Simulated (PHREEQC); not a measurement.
**Metal-bearing waste water: an equilibrium model**

Consider water at 25 °C with 0.061 mol/kgw Pb(NO3)2, 0.0019 mol/kgw NaH2PO4 and 0.00058 mol/kgw NaCl. Closed to the air; pH follows from the charge balance.

Model: ion-association model, wateq4f.dat, run in PHREEQC.

This is a speciation only: nothing precipitates in the calculation.

Q: Predict the pH, ionic strength.

A: pH 4.48; ionic strength 0.146 mol/kgw.

Q: In which forms is Pb present?

A: Pb+2 67 %, PbNO3+ 32 % of the Pb.

Examples of supersaturated solids here: Clpyromorphite, Hxypyromorphite. Others may be too. H3PO4, which wateq4f.dat lacks, is added to it with the constant of phreeqc.dat. The database has no phosphate complexes of Pb.
